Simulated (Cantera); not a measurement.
Standard-state values (1 bar) from the NASA 1993 polynomials, evaluated with Cantera. Values are per mole of reaction as written; species without (g) are pure solids or liquids, kept so even where they would boil at 1 bar. VO: taken at fixed stoichiometry.

### Question
Between 1725 and 1900 K, where is each reaction favourable under standard conditions?
- V₂O₄ + 2 VO = 2 V₂O₃

### Answer
- V₂O₄ + 2 VO = 2 V₂O₃: ΔG° is -134 kJ at 1725 K and -126 kJ at 1900 K; it stays negative (K > 1). ΔH° is -274 kJ and ΔS° -78 J/K at 1900 K.
